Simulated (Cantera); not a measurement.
Input (Python, Cantera):

```python
import numpy as np
import cantera as ct

gas = ct.Solution("gri30.yaml")
gas.TPX = 1173, 1000000, {'C2H6': 0.0097, 'O2': 0.057, 'N2': 1}
inlet = ct.Reservoir(gas, clone=True)

reactor = ct.IdealGasConstPressureReactor(gas, energy="off", clone=False)
exhaust = ct.Reservoir(gas, clone=True)
tau = [0.99, 0.41, 0.17, 0.073, 0.031, 0.013, 0.0054, 0.0023, 0.00096, 0.0004, 0.00017][0]
for a, b in ((inlet, reactor), (reactor, exhaust)):
    ct.MassFlowController(a, b, mdot=lambda t: reactor.mass / tau)
net = ct.ReactorNet([reactor])
show = ['C2H6', 'O2', 'CH2CO', 'C2H4', 'H2O', 'CO']

rows = []
print(f"{'tau/s':>10s}{'T/K':>9s}" + "".join(f"{s:>11s}" for s in show))
for tau in [0.99, 0.41, 0.17, 0.073, 0.031, 0.013, 0.0054, 0.0023, 0.00096, 0.0004, 0.00017]:
    net.initial_time = 0.0
    net.advance(30 * tau)
    before = gas.X
    net.advance(40 * tau)
    drift = np.max(np.abs(gas.X - before) / (gas.X + 1e-9))
    rows.append([gas.T, *gas[show].X, drift])
    print(f"{tau:10.3e}{gas.T:9.1f}" + "".join(f"{x:11.3e}" for x in gas[show].X))
```

It prints:

```
     tau/s      T/K       C2H6         O2      CH2CO       C2H4        H2O         CO
 9.900e-01   1173.0  1.489e-05  2.212e-02  1.717e-05  4.731e-05  2.697e-02  7.600e-04
 4.100e-01   1173.0  2.577e-05  2.253e-02  2.875e-05  7.807e-05  2.684e-02  1.267e-03
 1.700e-01   1173.0  4.439e-05  2.319e-02  4.741e-05  1.298e-04  2.662e-02  2.053e-03
 7.300e-02   1173.0  7.537e-05  2.419e-02  7.600e-05  2.153e-04  2.625e-02  3.160e-03
 3.100e-02   1173.0  1.314e-04  2.575e-02  1.221e-04  3.682e-04  2.558e-02  4.678e-03
 1.300e-02   1173.0  2.388e-04  2.814e-02  1.971e-04  6.524e-04  2.436e-02  6.462e-03
 5.400e-03   1173.0  4.591e-04  3.168e-02  3.161e-04  1.189e-03  2.208e-02  7.871e-03
 2.300e-03   1173.0  9.316e-04  3.663e-02  4.735e-04  2.120e-03  1.813e-02  7.649e-03
 9.600e-04   1173.0  2.293e-03  4.412e-02  5.472e-04  3.523e-03  1.104e-02  4.228e-03
 4.000e-04   1173.0  9.074e-03  5.342e-02  4.222e-09  1.728e-05  1.151e-05  7.586e-08
 1.700e-04   1173.0  9.089e-03  5.343e-02  1.634e-10  3.140e-06  1.367e-06  4.845e-09
```

Computed with Cantera and GRI-Mech 3.0 (53 species, 325 reactions). The temperature is held fixed by assumption; the heat of reaction is taken as removed at once.
